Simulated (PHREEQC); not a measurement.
A solution holds 0.14 mmol/kgw H4SiO4, 9.4 mmol/kgw K2SiO3 and 0.051 mmol/kgw (NH4)2HPO4, at 5.9 °C. Closed to the air; pH follows from the charge balance.

Model: ion-association model, phreeqc.dat, run in PHREEQC.

Q: Give the saturation index SI = log(IAP/K) of Quartz (SiO2), SiO2(a) (SiO2), before anything precipitates. Which could form?

A: Quartz -0.23; SiO2(a) -1.63. All of them are undersaturated. (pH 12.56.)

Away from 25 °C the constants follow the database's enthalpies or fits; those with neither stay at their 25 °C values.
